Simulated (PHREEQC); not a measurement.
PHREEQC input (ion-association model, phreeqc.dat):

```
SOLUTION 1
  temp 25
  units mmol/kgw
  pH 7 charge
  N(5) 12.2
  Ca 6.1
END
```

Output:

```
Initial solution 1.

-----------------------------Solution composition------------------------------

	Elements           Molality       Moles

	Ca                6.100e-03   6.100e-03
	N(5)              1.220e-02   1.220e-02

----------------------------Description of solution----------------------------

                                       pH  =   6.980      Charge balance
                                       pe  =   4.000
    Specific Conductance (µS/cm,  25°C)  = 1398
                        Density (g/cm³)  =   0.99779
                               Volume (L)  =   1.00322
                        Activity of water  =   1.000
                 Ionic strength (mol/kgw)  =   1.830e-02
                       Mass of water (kg)  =   1.000e+00
                 Total alkalinity (eq/kg)  =   8.887e-18
                       Temperature (°C)  =  25.00
                  Electrical balance (eq)  =  -2.069e-11
 Percent error, 100*(Cat-|An|)/(Cat+|An|)  =  -0.00
                               Iterations  =   3
                                  Total H  = 1.110124e+02
                                  Total O  = 5.554282e+01

----------------------------Distribution of species----------------------------

                                               Log       Log       Log    mole V
   Species          Molality    Activity  Molality  Activity     Gamma  cm³/mol

   H+              1.174e-07   1.048e-07    -6.930    -6.980    -0.049      0.00
   OH-             1.108e-07   9.655e-08    -6.956    -7.015    -0.060     -3.99
   H2O             5.551e+01   9.997e-01     1.744    -0.000     0.000     18.07
Ca            6.100e-03
   Ca+2            6.100e-03   3.652e-03    -2.215    -2.437    -0.223    -17.83
   CaOH+           6.607e-09   5.782e-09    -8.180    -8.238    -0.058     (0)
H(0)          1.548e-25
   H2              7.742e-26   7.775e-26   -25.111   -25.109     0.002     28.61
N(5)          1.220e-02
   NO3-            1.220e-02   1.060e-02    -1.914    -1.975    -0.061     29.59
O(0)          0.000e+00
   O2              0.000e+00   0.000e+00   -42.163   -42.162     0.002     30.40

------------------------------Saturation indices-------------------------------

  Phase               SI** log IAP   log K(298 K,   1 atm)

  H2(g)           -22.01    -25.11   -3.10  H2
  H2O(g)           -1.50     -0.00    1.50  H2O
  O2(g)           -39.27    -42.16   -2.89  O2

**For a gas, SI = log10(fugacity). Fugacity = pressure * phi / 1 atm.
  For ideal gases, phi = 1.
```

No solid was allowed to form. Complexes and solids missing from the database can't appear. Rows of some solids may be left out of the saturation table. The pe isn't typed and stays at its default of 4, so the indices of metals, sulfur and redox gases mean little.
